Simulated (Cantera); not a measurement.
A counterflow diffusion flame at 120000 Pa, nozzles 20 mm apart: fuel side C2H6 : N2 = 1 : 0.47 (molar parts) at 550 K, oxidiser side O2 : N2 = 0.26 : 0.74 (molar parts) at 673 K, fuel mass flux 1.1 times the oxidiser's; mixture-averaged transport, no radiation.

Computed with Cantera and GRI-Mech 3.0 (53 species, 325 reactions). GRI-Mech 3.0 has no aromatics or soot, which form on the fuel side of real flames. The maximum strain rate includes the flame's own expansion and is several times the mean.

x: mole fraction; the columns are a selection and need not sum to one.

```json
[
 {"oxidiser flux (kg/m²/s)": "0.3", "max strain (1/s)": "248", "mean strain (1/s)": "45.5", "T max (K)": "2369", "peak x OH": "0.0134", "peak x H": "0.00587", "peak x NO": "0.000646", "peak x CO": "0.0955", "peak x C2H2": "0.0507"},
 {"oxidiser flux (kg/m²/s)": "0.43", "max strain (1/s)": "346", "mean strain (1/s)": "65.2", "T max (K)": "2339", "peak x OH": "0.0135", "peak x H": "0.00627", "peak x NO": "0.000568", "peak x CO": "0.0940", "peak x C2H2": "0.0492"},
 {"oxidiser flux (kg/m²/s)": "0.63", "max strain (1/s)": "494", "mean strain (1/s)": "95.5", "T max (K)": "2309", "peak x OH": "0.0135", "peak x H": "0.00670", "peak x NO": "0.000503", "peak x CO": "0.0924", "peak x C2H2": "0.0475"},
 {"oxidiser flux (kg/m²/s)": "0.91", "max strain (1/s)": "695", "mean strain (1/s)": "138", "T max (K)": "2284", "peak x OH": "0.0135", "peak x H": "0.00713", "peak x NO": "0.000451", "peak x CO": "0.0910", "peak x C2H2": "0.0458"},
 {"oxidiser flux (kg/m²/s)": "1.3", "max strain (1/s)": "969", "mean strain (1/s)": "197", "T max (K)": "2264", "peak x OH": "0.0135", "peak x H": "0.00758", "peak x NO": "0.000407", "peak x CO": "0.0899", "peak x C2H2": "0.0441"},
 {"oxidiser flux (kg/m²/s)": "1.9", "max strain (1/s)": "1380", "mean strain (1/s)": "288", "T max (K)": "2239", "peak x OH": "0.0133", "peak x H": "0.00801", "peak x NO": "0.000358", "peak x CO": "0.0887", "peak x C2H2": "0.0420"},
 {"oxidiser flux (kg/m²/s)": "2.7", "max strain (1/s)": "___", "mean strain (1/s)": "409", "T max (K)": "2215", "peak x OH": "0.0131", "peak x H": "0.00836", "peak x NO": "___", "peak x CO": "0.0878", "peak x C2H2": "0.0398"},
 {"oxidiser flux (kg/m²/s)": "3.9", "max strain (1/s)": "2670", "mean strain (1/s)": "591", "T max (K)": "2188", "peak x OH": "0.0127", "peak x H": "0.00865", "peak x NO": "0.000262", "peak x CO": "0.0871", "peak x C2H2": "0.0372"},
 {"oxidiser flux (kg/m²/s)": "5.7", "max strain (1/s)": "___", "mean strain (1/s)": "864", "T max (K)": "2156", "peak x OH": "0.0121", "peak x H": "0.00882", "peak x NO": "___", "peak x CO": "0.0866", "peak x C2H2": "___"}
]
```

Fill in the missing entries.


- 2.7, max strain (1/s): 1900
- 2.7, peak x NO: 0.000312
- 5.7, max strain (1/s): 3790
- 5.7, peak x NO: 0.000207
- 5.7, peak x C2H2: 0.0340
